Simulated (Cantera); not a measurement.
A freely propagating, adiabatic, planar premixed flame of C2H4 : O2 : N2 = 1 : 3.12 : 11.8 (molar parts), unburnt at 625 K and 120 Torr; mixture-averaged transport, grid criteria slope 0.08 and curve 0.16, no radiation.

Computed with Cantera and GRI-Mech 3.0 (53 species, 325 reactions). GRI-Mech 3.0 was tuned for natural gas; its chemistry of ethylene as a main component is partial and can be far from experiment. Burning velocities carry a grid error of a few per cent, more on coarse grids.

**Question.** Predict: laminar burning velocity; thermal thickness; peak x(O); peak x(C2H6).

**Answer.** 
```json
{
 "laminar_burning_velocity": "321 cm/s",
 "thermal_thickness": "1.40 mm",
 "peak x(O)": "0.0129",
 "peak x(C2H6)": "0.000219"
}
```
